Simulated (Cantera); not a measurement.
# Stirred combustor or abatement burner

A perfectly stirred reactor is fed with 7.66 % CH₄, 19.4 % O₂, 73.0 % N₂, at 0.290 bar; it is adiabatic with a 575 K inlet, and is followed from long to short residence time, starting on the burning branch (τ in s: 0.065, 0.029, 0.013, 0.0059, 0.0026, 0.0012, 0.00053, 0.00024, 0.00011, 4.8e-05, 2.2e-05).

Model: GRI-Mech 3.0 (53 species, 325 reactions), integrated in Cantera.

```csv
τ (s),T (K),x CH₄,x O₂,x NO,x CH₂CO,x H₂O₂
0.065,2108,7.98e-6,0.0421,0.000474,4.43e-10,4.89e-8
0.029,2072,1.42e-5,0.0432,0.000265,9.85e-10,5.64e-8
0.013,2025,2.52e-5,0.0447,0.000143,2.09e-9,7.07e-8
0.0059,1968,4.61e-5,0.0464,7.83e-5,4.49e-9,9.28e-8
0.0026,1902,9.09e-5,0.0484,4.45e-5,1.10e-8,1.26e-7
0.0012,1838,0.000184,0.0507,2.73e-5,2.99e-8,1.69e-7
0.00053,1770,0.000430,0.0544,1.61e-5,1.12e-7,2.28e-7
0.00024,1699,0.00119,0.0614,8.81e-6,6.44e-7,3.03e-7
0.00011,575,0.0766,0.194,<1e-12,<1e-12,<1e-12
4.8e-5,575,0.0766,0.194,<1e-12,<1e-12,<1e-12
2.2e-5,575,0.0766,0.194,<1e-12,<1e-12,<1e-12
```
x: mole fraction; the columns are a selection and need not sum to one.
